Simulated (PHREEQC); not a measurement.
Predominance of As at 10 °C: total As 0.0003 mol/kgw, in an inert sodium salt; pH is set by adding NaOH or an inert acid, and the ionic strength runs from 0.011 to 0.13 mol/kgw over the map. No CO2 enters from the air. The second axis is pe, inside the stability field of water, with full redox equilibrium. The run lets Arsenolite, As_native precipitate or redissolve, and no other solid.  Each point names the form that holds most of the As.

The numbers come from PHREEQC with the ion-association model, wateq4f.dat.

Q: Which form predominates at each of these points? (1) pH 2, pe 3.5 (Eh 0.20 V); (2) pH 13, pe -1 (Eh -0.06 V); (3) pH 5, pe 8 (Eh 0.45 V); (4) pH 9, pe 3.5 (Eh 0.20 V); (5) pH 6, pe 0.5 (Eh 0.03 V); (6) pH 7, pe -5.5 (Eh -0.31 V); (7) pH 6, pe 8 (Eh 0.45 V).

A: (1) H3AsO3 (aq); (2) AsO4-3; (3) H2AsO4-; (4) HAsO4-2; (5) H3AsO3 (aq); (6) As_native (solid); (7) H2AsO4-.

Phases and species missing from the database can't appear, and slow reactions may keep a real system off this map. Away from 25 °C the constants follow the database's enthalpies or fits; those with neither stay at their 25 °C values.
